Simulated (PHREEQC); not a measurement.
PHREEQC input (ion-association model, wateq4f.dat):

```
SOLUTION 1
  temp 25
  units mmol/kgw
  pH 7 charge
  Br 8.1
END
```

Output (species under 1e-12 mol/kgw left out):

```
Initial solution 1.

-----------------------------Solution composition------------------------------

	Elements           Molality       Moles

	Br                8.100e-03   8.100e-03

----------------------------Description of solution----------------------------

                                       pH  =   2.128      Charge balance
                                       pe  =   4.000
                        Activity of water  =   1.000
                 Ionic strength (mol/kgw)  =   8.100e-03
                       Mass of water (kg)  =   1.000e+00
                 Total alkalinity (eq/kg)  =  -8.100e-03
                       Temperature (°C)  =  25.00
                  Electrical balance (eq)  =   1.934e-16
 Percent error, 100*(Cat-|An|)/(Cat+|An|)  =   0.00
                               Iterations  =  10
                                  Total H  = 1.110205e+02
                                  Total O  = 5.550622e+01

----------------------------Distribution of species----------------------------

                                               Log       Log       Log    mole V
   Species          Molality    Activity  Molality  Activity     Gamma  cm³/mol

   H+              8.100e-03   7.451e-03    -2.092    -2.128    -0.036      0.00
   OH-             1.478e-12   1.343e-12   -11.830   -11.872    -0.042     (0)
   H2O             5.551e+01   9.997e-01     1.744    -0.000     0.000     18.07
Br            8.100e-03
   Br-             8.100e-03   7.372e-03    -2.092    -2.132    -0.041     (0)

------------------------------Saturation indices-------------------------------

  Phase               SI** log IAP   log K(298 K,   1 atm)

  H2(g)           -12.26    -15.41   -3.15  H2
  H2O(g)           -1.51     -0.00    1.51  H2O
  O2(g)           -58.68    -61.57   -2.89  O2

**For a gas, SI = log10(fugacity). Fugacity = pressure * phi / 1 atm.
  For ideal gases, phi = 1.
```

No solid was allowed to form. Species that the database lacks are ignored. Rows of some solids may be left out of the saturation table. The pe isn't typed and stays at its default of 4, so the indices of metals, sulfur and redox gases mean little.
